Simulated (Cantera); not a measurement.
A closed system holds: 1 mol (CH3)2SiCl2, 0.0097 mol C3H8, a varied amount of H2, equilibrated at 13.3 mbar.

Cantera equilibrium calculation (NASA polynomials, part measured and part estimated; ideal gas, pure solids and liquids). Candidate condensed phases: C, C6H6, C7H8, C8H18, Si, SiC; 109 gas species. The feed counts by its element totals alone. The tables' values for SiCl3 are old estimates. The numbers say what is thermodynamically allowed, not how fast it happens.

### Question
What condenses at these points (T in K, n(H2) in mol): (2250, 250); (2550, 56); (2475, 410); (2475, 170); (1950, 330); (2025, 210)?

### Answer
```tsv
T (K)	n(H2) in mol	condensed phases	Si condensed (%)
2250	250	C	0.0
2550	56	C	0.0
2475	410	gas only	0.0
2475	170	gas only	0.0
1950	330	C + SiC	96.5
2025	210	C + SiC	92.7
```
